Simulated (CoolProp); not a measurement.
The fluid at 374.97 K and 0.732 MPa is compressed adiabatically to 2.39 MPa with isentropic efficiency 0.7. The same conditions are run with several fluids, on thermodynamics alone (safety and materials aside).

Values from CoolProp's reference Helmholtz-energy equation of state of each fluid (R1234ze(Z): Akasaka 2019; R124: de Vries 1995; R22: Kamei 1995; R114: Platzer 1990). The equations of Platzer and Polt are older, rougher fits.

```csv
fluid,work (kJ/kg),final temperature (K),final density (kg/m³)
R1234ze(Z),38.8,___,___
R124,34.9,428.5,___
R22,61.6,___,58.1
R114,___,___,___
```

Problem. What belongs in the gaps?

Solution. 
- R1234ze(Z), final temperature (K): 433.0
- R1234ze(Z), final density (kg/m³): 105
- R124, final density (kg/m³): 113
- R22, final temperature (K): 462.8
- R114, work (kJ/kg): 25.8
- R114, final temperature (K): 425.9
- R114, final density (kg/m³): 163
